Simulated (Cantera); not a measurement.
# Thermodynamics of thermal oxidation and active oxidation of silicon, feed Si + N2O + N2 + CO2

Feed: 1 mol Si, a varied amount of N2O, 240 mol N2, 0.018 mol CO2, equilibrated at 2.60 mbar.

These are equilibrium values from Cantera (NASA tables, ideal gas, pure condensed phases), not measurements of a reactor. Candidate condensed phases: C, Si, SiC, SiO2, Si2N2O, Si3N4; 34 gas species. Mutual solubility and eutectic melting of coexisting phases are not modelled. Equilibrium is a limit: real reactors are often held back by kinetics, nucleation or transport.

Stable condensed phases:

```
T in K \ n(N2O) in mol
          0.02 0.025 0.031 0.038 0.047 0.057  0.07 0.086  0.11
   2048      A     A     A     A     A     A     A     A     A
   1998      A     A     A     A     A     A     A     A     A
   1948      A     A     A     A     A     A     A     A     A
   1898      A     A     A     A     A     A     A     A     A
   1848      B     B     B     B     C     C     C     C     C
   1798      B     B     B     B     B     B     B     B     B
   1748      B     B     B     B     B     B     B     B     B
   1698      D     D     D     D     D     D     D     D     D
   1648      D     D     D     D     D     E     E     E     E
   1598      E     E     E     E     E     E     E     E     E
   1548      E     E     E     E     E     E     E     F     F
   1498      F     F     F     F     F     F     F     F     F
   1448      F     F     F     F     F     F     F     F     F
```

A: gas only; B: Si + SiC; C: Si; D: SiC + Si3N4; E: Si3N4; F: Si2N2O + Si3N4.
